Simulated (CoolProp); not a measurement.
A single-stage vapour-compression cycle with CF3OCH3 (HFE-143m): evaporating at 282.15 K (dew point), condensing at 344.15 K (bubble point), superheat 0 K, subcooling 8 K, compressor efficiency 0.7, no pressure losses. Each further row changes one setting.

Values from CoolProp's reference Helmholtz-energy equation of state, Akasaka 2012.

```csv
case,cooling COP,pressure ratio,discharge temperature (K),refrigerating effect (kJ/kg),volumetric capacity (kJ/m³)
as stated,2.23,5.24,355.5,109,1820
evaporating temperature 287.15 K,2.56,(withheld),354.3,(withheld),2200
condensing temperature 339.15 K,2.57,(withheld),(withheld),117,1960
subcooling 13 K,2.41,5.24,355.5,117,1960
superheat 10 K,(withheld),5.24,(withheld),(withheld),(withheld)
compressor efficiency 0.6,1.92,5.24,361.4,109,1820
```

Some entries are withheld; supply them.


- evaporating temperature 287.15 K, pressure ratio: 4.45
- evaporating temperature 287.15 K, refrigerating effect (kJ/kg): 112
- condensing temperature 339.15 K, pressure ratio: 4.69
- condensing temperature 339.15 K, discharge temperature (K): 349.9
- superheat 10 K, cooling COP: 2.29
- superheat 10 K, discharge temperature (K): 365.3
- superheat 10 K, refrigerating effect (kJ/kg): 119
- superheat 10 K, volumetric capacity (kJ/m³): 1890
